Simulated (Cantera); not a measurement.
A perfectly stirred reactor is fed with C2H4 : O2 : N2 = 0.0045 : 0.0055 : 1 (molar parts), equivalence ratio 2.5, at 280000 Pa; it is held at 1475 K, and followed from long to short residence time.

Model: GRI-Mech 3.0 (53 species, 325 reactions), integrated in Cantera. GRI-Mech 3.0 was tuned for natural gas; its chemistry of ethylene as a main component is partial and can be far from experiment.

Predict: x(C2H4) at τ = 1.20 s; x(O2) at τ = 1.20 s; x(CH2CO) at τ = 1.20 s; x(CH4) at τ = 1.20 s; x(C2H4) at τ = 11.0 ms; x(O2) at τ = 11.0 ms; x(CH2CO) at τ = 11.0 ms; x(CH4) at τ = 11.0 ms.


| Quantity | Value |
|---|---|
| x(C2H4) at τ = 1.20 s | 4.26e-5 |
| x(O2) at τ = 1.20 s | 0.000111 |
| x(CH2CO) at τ = 1.20 s | 4.84e-6 |
| x(CH4) at τ = 1.20 s | 0.000325 |
| x(C2H4) at τ = 11.0 ms | 0.000292 |
| x(O2) at τ = 11.0 ms | 0.000684 |
| x(CH2CO) at τ = 11.0 ms | 1.88e-5 |
| x(CH4) at τ = 11.0 ms | 0.000195 |
